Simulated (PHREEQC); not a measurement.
Part of a PHREEQC output (ion-association model, phreeqc.dat) (species under 1e-09 mol/kgw left out):

```
Initial solution 1.

-----------------------------Solution composition------------------------------

	Elements           Molality       Moles

	B                 1.360e-03   1.360e-03
	C(4)              2.272e-05   2.272e-05  Equilibrium with CO2(g)
	Cl                2.200e-01   2.200e-01
	N(-3)             2.200e-01   2.200e-01
	Na                6.800e-04   6.800e-04

----------------------------Description of solution----------------------------

                                       pH  =   6.485      Charge balance
                                       pe  =   4.000
    Specific Conductance (µS/cm,  40°C)  = 35071
                        Density (g/cm³)  =   0.99582
                               Volume (L)  =   1.01612
                        Activity of water  =   0.992
                 Ionic strength (mol/kgw)  =   2.200e-01
                       Mass of water (kg)  =   1.000e+00
                 Total alkalinity (eq/kg)  =   6.800e-04
                       Total CO2 (mol/kg)  =   2.272e-05
                       Temperature (°C)  =  40.00
                  Electrical balance (eq)  =  -7.069e-16
 Percent error, 100*(Cat-|An|)/(Cat+|An|)  =  -0.00
                               Iterations  =  14
                                  Total H  = 1.118959e+02
                                  Total O  = 5.551036e+01

----------------------------Distribution of species----------------------------

                                               Log       Log       Log    mole V
   Species          Molality    Activity  Molality  Activity     Gamma  cm³/mol

   H+              4.148e-07   3.276e-07    -6.382    -6.485    -0.103      0.00
   OH-             1.280e-07   8.872e-08    -6.893    -7.052    -0.159     -3.07
   H2O             5.551e+01   9.925e-01     1.744    -0.003     0.000     18.16
B             1.360e-03
   H3BO3           1.356e-03   1.426e-03    -2.868    -2.846     0.022     40.18
   H2BO3-          4.414e-06   3.251e-06    -5.355    -5.488    -0.133     (0)
C(4)          2.272e-05
   HCO3-           1.559e-05   1.146e-05    -4.807    -4.941    -0.134     26.37
   CO2             7.128e-06   7.498e-06    -5.147    -5.125     0.022     35.16
   CO3-2           7.194e-09   2.099e-09    -8.143    -8.678    -0.535     -3.05
   NaHCO3          2.831e-09   2.978e-09    -8.548    -8.526     0.022      1.80
Cl            2.200e-01
   Cl-             2.200e-01   1.545e-01    -0.658    -0.811    -0.153     18.74
N(-3)         2.200e-01
   NH4+            2.193e-01   1.459e-01    -0.659    -0.836    -0.177     18.57
   NH3             6.603e-04   6.946e-04    -3.180    -3.158     0.022     24.80
Na            6.800e-04
   Na+             6.800e-04   5.012e-04    -3.167    -3.300    -0.132     -0.30
   NaHCO3          2.831e-09   2.978e-09    -8.548    -8.526     0.022      1.80

------------------------------Saturation indices-------------------------------

  Phase               SI** log IAP   log K(313 K,   1 atm)

  CO2(g)           -3.50     -5.13   -1.63  CO2	 Pressure   0.0 atm, phi 1.000
  H2(g)           -21.05    -24.18   -3.13  H2
  H2O(g)           -1.14     -0.00    1.14  H2O
  Halite           -5.69     -4.11    1.58  NaCl
  NH3(g)           -4.66     -3.16    1.50  NH3
  O2(g)           -36.43    -39.42   -2.98  O2

**For a gas, SI = log10(fugacity). Fugacity = pressure * phi / 1 atm.
  For ideal gases, phi = 1.
```

Task: What share of the C does its main species hold, and what mean charge does dissolved C carry?

Result: HCO3- holds 69 % of the C; over all its species the charge per C is -0.69.

This is a speciation only: nothing precipitates in the calculation. Species that the database lacks are ignored. Constants without temperature data keep their 25 °C values here. Rows of some solids may be left out of the saturation table. The pe isn't typed and stays at its default of 4, so the indices of metals, sulfur and redox gases mean little. Solids whose constants lack an enthalpy keep their 25 °C log K in the table.
